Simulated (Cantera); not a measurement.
A closed system holds: 1 mol CH₃OH, 0.47 mol O₂, 6.7 mol N₂, at 1152 °C and 0.100 bar.

These are equilibrium values from Cantera (NASA tables, ideal gas, pure condensed phases), not measurements of a reactor. Candidate condensed phases: C, C₆H₆, C₇H₈, C₈H₁₈, H₂O; 136 gas species. Equilibrium is a limit: real reactors are often held back by kinetics, nucleation or transport.

Base state: N₂ 0.691, H₂ 0.130, CO 0.0821, H₂O 0.0759, CO₂ 0.0210 (mole fractions); condensed: gas only.

Question: What changes in the equilibrium state with this change: CH₃OH replaced by acetone?

Answer: 
```json
[
 {"species": "N₂", "before": "0.691", "after": "0.576"},
 {"species": "H₂", "before": "0.130", "after": "0.258"},
 {"species": "CO", "before": "0.0821", "after": "0.167"},
 {"species": "H₂O", "before": "0.0759", "after": "1.30e-5"},
 {"species": "CO₂", "before": "0.0210", "after": "3.71e-6"},
 {"species": "HCN", "before": "7.78e-9", "after": "0.000233"},
 {"species": "CH₄", "before": "<1e-9", "after": "2.50e-5"},
 {"species": "C(graphite), mol", "before": "0", "after": "1.06"}
]
```
The feed counts by its element totals alone.
